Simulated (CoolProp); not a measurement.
A single-stage vapour-compression cycle with the fluid: evaporating at 244.15 K (dew point), condensing at 298.15 K (bubble point), superheat 5 K, subcooling 8 K, compressor efficiency 0.7, no pressure losses. The same conditions are run with several fluids, on thermodynamics alone (safety and materials aside).

Values from CoolProp's reference Helmholtz-energy equation of state of each fluid (sulfur hexafluoride: Guder 2009; fluoroethane (R161): Wu 2012; R407C: Lemmon 2003; R1234yf: Lemmon 2022; chloromethane (R40): Thol 2014; R236FA: Pan 2012). Blends and air are pseudo-pure fits.

| fluid | cooling COP | pressure ratio | discharge temperature (K) | refrigerating effect (kJ/kg) | volumetric capacity (kJ/m³) |
|---|---|---|---|---|---|
| sulfur hexafluoride | 2.15 | 4.64 | 311.8 | 58.3 | 2370 |
| fluoroethane (R161) | 2.66 | 6.26 | 355.5 | 324 | 1160 |
| R407C | 2.28 | 8.20 | 352.6 | 173 | 1100 |
| R1234yf | 2.56 | 6.60 | 315.5 | 126 | 746 |
| chloromethane (R40) | 2.65 | 7.13 | 413.1 | 364 | 739 |
| R236FA | 2.62 | 9.90 | 312.9 | 122 | 250 |
